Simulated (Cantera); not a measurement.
Mixture: 2.59 % C₂H₄, 9.35 % O₂, 88.1 % N₂, equivalence ratio 0.83, at 39.0 bar, adiabatic and at constant pressure. Ignition delay is the time to a rise of 400 K.

Computed with Cantera and GRI-Mech 3.0 (53 species, 325 reactions). GRI-Mech 3.0 was tuned for natural gas; its chemistry of ethylene as a main component is partial and can be far from experiment. The pressure lies above the range GRI-Mech 3.0 was tuned for (to about 10 atm).

Problem. Predict: delay at 1125 K; delay at 1225 K; delay at 1325 K; delay at 1425 K; apparent activation energy between 1375 and 1475 K.

Solution. delay at 1125 K: 7.38 ms
delay at 1225 K: 0.973 ms
delay at 1325 K: 0.135 ms
delay at 1425 K: 23.7 µs
apparent activation energy between 1375 and 1475 K: 270 kJ/mol
